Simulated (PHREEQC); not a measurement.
Solution (25 °C): 0.0039 mol FeSO4 and 0.0035 mol NaH2PO4 per kg of water. Closed to the air; pH follows from the charge balance.

Model: ion-association model, phreeqc.dat, run in PHREEQC.

**Question.** Give the saturation index SI = log(IAP/K) of Melanterite (FeSO4:7H2O), Vivianite (Fe3(PO4)2:8H2O), before anything precipitates. Which could form?

**Answer.** Melanterite -3.36; Vivianite +1.40. Supersaturated: Vivianite. (pH 4.66.)
